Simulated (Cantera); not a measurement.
An adiabatic, constant-volume homogeneous reactor starts with C2H4 : O2 : N2 = 1 : 1.88 : 10.9 (molar parts), at 1148 K and 2900000 Pa. Integrator tolerance rtol = 1e-08.

Detailed kinetics in Cantera: GRI-Mech 3.0 (53 species, 325 reactions). GRI-Mech 3.0 was tuned for natural gas; its chemistry of ethylene as a main component is partial and can be far from experiment. The pressure lies above the range GRI-Mech 3.0 was tuned for (to about 10 atm).

```
quantity                                                              before                                      after
---------------------------------  -----------------------------------------  -----------------------------------------
time of steepest temperature rise                                    3.24 ms                                    2.51 ms
temperature at 0.500 s                                                2779 K                                     2701 K
equilibrium temperature                                               2779 K                                     2701 K
x(C2H4) at 0.500 s                     <1e-12 (gas-phase equilibrium <1e-12)      <1e-12 (gas-phase equilibrium <1e-12)
x(O2) at 0.500 s                     1.99e-5 (gas-phase equilibrium 1.99e-5)  0.000265 (gas-phase equilibrium 0.000265)
x(CH3) at 0.500 s                  5.23e-10 (gas-phase equilibrium 5.76e-10)  3.67e-12 (gas-phase equilibrium 4.19e-12)
x(CO2) at 0.500 s                      0.0292 (gas-phase equilibrium 0.0292)      0.0288 (gas-phase equilibrium 0.0288)
x(CO) at 0.500 s                         0.105 (gas-phase equilibrium 0.105)        0.105 (gas-phase equilibrium 0.105)
x(HO2) at 0.500 s                    7.27e-8 (gas-phase equilibrium 7.27e-8)    1.83e-7 (gas-phase equilibrium 1.83e-7)
x(OH) at 0.500 s                   0.000990 (gas-phase equilibrium 0.000990)    0.00344 (gas-phase equilibrium 0.00344)
```

What was changed between the two runs?
A. pressure from 2900000 Pa to 110000 Pa
B. pressure from 2900000 Pa to 620000 Pa
C. constant pressure in place of constant volume
D. initial temperature 1148 to 1300 K

A, pressure from 2900000 Pa to 110000 Pa
